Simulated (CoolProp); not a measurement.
A single-stage vapour-compression cycle with CF3OCH3 (HFE-143m): evaporating at 248.15 K (dew point), condensing at 313.15 K (bubble point), superheat 10 K, subcooling 2 K, compressor efficiency 0.85, no pressure losses. Each further row changes one setting.

Values from CoolProp's reference Helmholtz-energy equation of state, Akasaka 2012.

| case | cooling COP | pressure ratio | discharge temperature (K) | refrigerating effect (kJ/kg) | volumetric capacity (kJ/m³) |
|---|---|---|---|---|---|
| as stated | 2.35 | 9.15 | 334.4 | 134 | 622 |
| evaporating temperature 253.15 K | 2.67 | 7.37 | 332.7 | 138 | 783 |
| condensing temperature 308.15 K | 2.65 | 8.00 | 329.2 | 142 | 657 |
| subcooling 7 K | 2.48 | 9.15 | 334.4 | 142 | 657 |
| superheat 20 K | 2.39 | 9.15 | 344.7 | 143 | 634 |
| compressor efficiency 0.75 | 2.07 | 9.15 | 341.1 | 134 | 622 |
